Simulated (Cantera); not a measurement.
A closed system holds: 1 mol CHF3, 0.07 mol H2, equilibrated at 10.0 Torr.

Method: chemical equilibrium by Gibbs-energy minimisation in Cantera with the NASA 1993 tables (ideal gas, pure condensed phases). Candidate condensed phases: C, C6H6, C7H8, C8H18; 95 gas species. Gases not in the tables: C2F6 and larger saturated fluorocarbons. Equilibrium is a limit: real reactors are often held back by kinetics, nucleation or transport. All values below are at 948 K.

Base state: HF 0.710, CF4 0.290 (mole fractions); condensed: C(graphite).

### Question
What changes in the equilibrium state with this change: 1.6 mol CH4 added?

### Answer
| species | before | after |
|---|---|---|
| HF | 0.710 | 0.570 |
| H2 | <1e-9 | 0.430 |
| CH4 | <1e-9 | 0.000423 |
| CF4 | 0.290 | <1e-9 |
| C(graphite), mol | 0.535 | 2.60 |
